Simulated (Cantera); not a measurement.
# Reactions in the system H-Hg-O

Standard-state values (1 bar) from the NASA 1993 polynomials, evaluated with Cantera. Values are per mole of reaction as written; species without (g) are pure solids or liquids, kept so even where they would boil at 1 bar.

H2(g) + 2 HgO ⇌ H2O2(g) + 2 Hg(g)

| T (K) | ΔH° (kJ) | ΔS° (J/K) | ΔG° (kJ) | log10 K |
|---|---|---|---|---|
| 300 | 168.0 | 313.0 | 74.1 | -12.89 |
| 598 | 156.4 | 286.5 | -15.0 | 1.31 |
| 648 | 154.2 | 283.1 | -29.2 | 2.36 |
| 698 | 152.0 | 279.9 | -43.3 | 3.24 |
| 748 | 149.8 | 276.8 | -57.2 | 4.00 |
| 798 | 147.6 | 273.9 | -71.0 | 4.65 |
| 848 | 145.4 | 271.2 | -84.6 | 5.21 |
| 898 | 143.1 | 268.6 | -98.1 | 5.71 |
| 948 | 140.9 | 266.2 | -111.5 | 6.14 |
| 998 | 138.6 | 263.9 | -124.7 | 6.53 |
